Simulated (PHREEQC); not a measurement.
Part of a PHREEQC output (ion-association model, wateq4f.dat) (species under 1e-09 mol/kgw left out):

```
Initial solution 1.

-----------------------------Solution composition------------------------------

	Elements           Molality       Moles

	C(4)              1.466e-05   1.466e-05  Equilibrium with CO2(g)
	N(-3)             1.700e-01   1.700e-01
	S(6)              1.700e-01   1.700e-01

----------------------------Description of solution----------------------------

                                       pH  =   1.230      Charge balance
                                       pe  =   4.000
                        Activity of water  =   0.993
                 Ionic strength (mol/kgw)  =   2.694e-01
                       Mass of water (kg)  =   1.000e+00
                 Total alkalinity (eq/kg)  =  -1.700e-01
                       Total CO2 (mol/kg)  =   1.466e-05
                       Temperature (°C)  =  20.00
                  Electrical balance (eq)  =  -4.122e-15
 Percent error, 100*(Cat-|An|)/(Cat+|An|)  =  -0.00
                               Iterations  =  14
                                  Total H  = 1.118624e+02
                                  Total O  = 5.618625e+01

----------------------------Distribution of species----------------------------

                                               Log       Log       Log    mole V
   Species          Molality    Activity  Molality  Activity     Gamma  cm³/mol

   H+              7.481e-02   5.891e-02    -1.126    -1.230    -0.104      0.00
   H2O             5.551e+01   9.934e-01     1.744    -0.003     0.000     18.05
C(4)          1.466e-05
   CO2             1.466e-05   1.560e-05    -4.834    -4.807     0.027     (0)
N(-3)         1.700e-01
   NH4+            1.449e-01   1.070e-01    -0.839    -0.971    -0.132     (0)
   NH4SO4-         2.508e-02   1.809e-02    -1.601    -1.743    -0.142     (0)
S(6)          1.700e-01
   HSO4-           9.519e-02   6.759e-02    -1.021    -1.170    -0.149     (0)
   SO4-2           4.972e-02   1.313e-02    -1.303    -1.882    -0.578     (0)
   NH4SO4-         2.508e-02   1.809e-02    -1.601    -1.743    -0.142     (0)

------------------------------Saturation indices-------------------------------

  Phase               SI** log IAP   log K(293 K,   1 atm)

  CO2(g)           -3.40     -4.81   -1.41  CO2
  H2(g)           -10.46    -13.59   -3.13  H2
  H2O(g)           -1.64     -0.00    1.64  H2O
  NH3(g)          -11.01     -9.14    1.87  NH3
  O2(g)           -64.00    -66.85   -2.85  O2

**For a gas, SI = log10(fugacity). Fugacity = pressure * phi / 1 atm.
  For ideal gases, phi = 1.
```

Question: What share of the S does its main species hold, and what mean charge does dissolved S carry?

Answer: HSO4- holds 56 % of the S; over all its species the charge per S is -1.29.

This is a speciation only: nothing precipitates in the calculation. Rows of some solids may be left out of the saturation table. The pe isn't typed and stays at its default of 4, so the indices of metals, sulfur and redox gases mean little.
